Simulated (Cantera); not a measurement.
Standard-state values (1 bar) from the NASA 1993 polynomials, evaluated with Cantera. Values are per mole of reaction as written; species without (g) are pure solids or liquids, kept so even where they would boil at 1 bar.

F(g) + CsCl → CsF + Cl(g)

```csv
T (K),ΔH° (kJ),ΔS° (J/K),ΔG° (kJ),log10 K
1473,-70.5,-9.6,-56.4,2.00
1548,-70.7,-9.7,-55.7,1.88
1623,-70.9,-9.9,-54.9,1.77
1698,-71.1,-10.0,-54.2,1.67
1773,?,?,?,?
1848,?,?,?,?
```

Q: Some entries are withheld; supply them.

A: 
- 1773, ΔH° (kJ): -71.4
- 1773, ΔS° (J/K): -10.1
- 1773, ΔG° (kJ): -53.4
- 1773, log10 K: 1.57
- 1848, ΔH° (kJ): -71.6
- 1848, ΔS° (J/K): -10.2
- 1848, ΔG° (kJ): -52.7
- 1848, log10 K: 1.49
